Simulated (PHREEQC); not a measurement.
PHREEQC input (ion-association model, wateq4f.dat):

```
SOLUTION 1
  temp 25
  units mol/kgw
  pH 7 charge
  Cl 0.0012
  S(6) 0.0227
  Fe(2) 0.011
  Na 0.0234
END
```

Output (species under 1e-12 mol/kgw left out):

```
Initial solution 1.

-----------------------------Solution composition------------------------------

	Elements           Molality       Moles

	Cl                1.200e-03   1.200e-03
	Fe(2)             1.100e-02   1.100e-02
	Na                2.340e-02   2.340e-02
	S(6)              2.270e-02   2.270e-02

----------------------------Description of solution----------------------------

                                       pH  =   3.247      Charge balance
                                       pe  =   4.000
                        Activity of water  =   0.999
                 Ionic strength (mol/kgw)  =   6.101e-02
                       Mass of water (kg)  =   1.000e+00
                 Total alkalinity (eq/kg)  =  -1.200e-03
                       Temperature (°C)  =  25.00
                  Electrical balance (eq)  =   2.053e-13
 Percent error, 100*(Cat-|An|)/(Cat+|An|)  =   0.00
                               Iterations  =   7
                                  Total H  = 1.110136e+02
                                  Total O  = 5.559702e+01

----------------------------Distribution of species----------------------------

                                               Log       Log       Log    mole V
   Species          Molality    Activity  Molality  Activity     Gamma  cm³/mol

   H+              6.701e-04   5.667e-04    -3.174    -3.247    -0.073      0.00
   OH-             2.212e-11   1.765e-11   -10.655   -10.753    -0.098     (0)
   H2O             5.551e+01   9.991e-01     1.744    -0.000     0.000     18.07
Cl            1.200e-03
   Cl-             1.195e-03   9.553e-04    -2.923    -3.020    -0.097     (0)
   FeCl+           5.088e-06   4.140e-06    -5.293    -5.383    -0.090     (0)
Fe(2)         1.100e-02
   Fe+2            6.851e-03   3.139e-03    -2.164    -2.503    -0.339     (0)
   FeSO4           4.125e-03   4.183e-03    -2.385    -2.378     0.006     (0)
   FeHSO4+         1.925e-05   1.558e-05    -4.716    -4.807    -0.092     (0)
   FeCl+           5.088e-06   4.140e-06    -5.293    -5.383    -0.090     (0)
   FeOH+           2.151e-09   1.750e-09    -8.667    -8.757    -0.090     (0)
Na            2.340e-02
   Na+             2.256e-02   1.831e-02    -1.647    -1.737    -0.091     (0)
   NaSO4-          8.415e-04   6.878e-04    -3.075    -3.163    -0.088     (0)
S(6)          2.270e-02
   SO4-2           1.720e-02   7.494e-03    -1.764    -2.125    -0.361     (0)
   FeSO4           4.125e-03   4.183e-03    -2.385    -2.378     0.006     (0)
   NaSO4-          8.415e-04   6.878e-04    -3.075    -3.163    -0.088     (0)
   HSO4-           5.106e-04   4.129e-04    -3.292    -3.384    -0.092     (0)
   FeHSO4+         1.925e-05   1.558e-05    -4.716    -4.807    -0.092     (0)

------------------------------Saturation indices-------------------------------

  Phase               SI** log IAP   log K(298 K,   1 atm)

  H2(g)           -14.49    -17.64   -3.15  H2
  H2O(g)           -1.51     -0.00    1.51  H2O
  Halite           -6.34     -4.76    1.58  NaCl
  Melanterite      -2.42     -4.63   -2.21  FeSO4:7H2O
  Mirabilite       -4.49     -5.60   -1.11  Na2SO4:10H2O
  O2(g)           -54.20    -57.09   -2.89  O2
  Thenardite       -5.42     -5.60   -0.18  Na2SO4

**For a gas, SI = log10(fugacity). Fugacity = pressure * phi / 1 atm.
  For ideal gases, phi = 1.
```

This is a speciation only: nothing precipitates in the calculation. Rows of some solids may be left out of the saturation table. The pe isn't typed and stays at its default of 4, so the indices of metals, sulfur and redox gases mean little.
